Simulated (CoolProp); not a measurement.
The fluid at 445.08 K and 0.369 MPa is throttled through a valve to 0.205 MPa with no heat exchange. The same conditions are run with several fluids, on thermodynamics alone (safety and materials aside).

The numbers come from the reference Helmholtz-energy equation of state of each fluid (water: Wagner 2002; sulfur hexafluoride: Guder 2009; carbonyl sulfide: Lemmon 2006; R507A: Lemmon 2003; CHF3 (R23): Penoncello 2003) in CoolProp. Blends and air are pseudo-pure fits.

```tsv
fluid	temperature change (K)	final density (kg/m³)
water	-5.1	1.02
sulfur hexafluoride	-0.5	8.15
carbonyl sulfide	-1.3	3.36
R507A	-0.8	5.53
CHF3 (R23)	-0.7	3.90
```
